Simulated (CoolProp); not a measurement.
The fluid at 454.15 K and 7.86 MPa is throttled through a valve to 0.919 MPa with no heat exchange. The same conditions are run with several fluids, on thermodynamics alone (safety and materials aside).

Computed with CoolProp (reference Helmholtz-energy equation of state of each fluid (dry air: Lemmon 2000; R142b: Lemmon 2006; R404A: Lemmon 2003; 1-butene: Lemmon 2005; chloromethane (R40): Thol 2014)). Blends and air are pseudo-pure fits.

### Question
Rank dry air, R142b, R404A, 1-butene, chloromethane (R40) by temperature change (K), highest first.

### Answer
dry air (-4.2), R404A (-38.1), R142b (-90.9), 1-butene (-94.8), chloromethane (R40) (-96.0)

| fluid | final density (kg/m³) |
|---|---|
| dry air | 7.10 |
| R142b | 35.2 |
| R404A | 27.2 |
| 1-butene | 20.3 |
| chloromethane (R40) | 17.1 |
